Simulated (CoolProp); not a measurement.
Acetone at 505.53 K and 1.22 MPa is throttled through a valve to 0.205 MPa with no heat exchange. Each further row changes one setting.

Values from CoolProp's reference Helmholtz-energy equation of state, Lemmon 2006. It is a short technical equation, of lower accuracy than the large ones.

```json
[
 {"case": "as stated", "temperature change (K)": "-13.0", "final density (kg/m³)": "2.97"},
 {"case": "outlet pressure 0.0615 MPa", "temperature change (K)": "-14.9", "final density (kg/m³)": "0.881"},
 {"case": "outlet pressure 0.267 MPa", "temperature change (K)": "-12.2", "final density (kg/m³)": "3.88"}
]
```
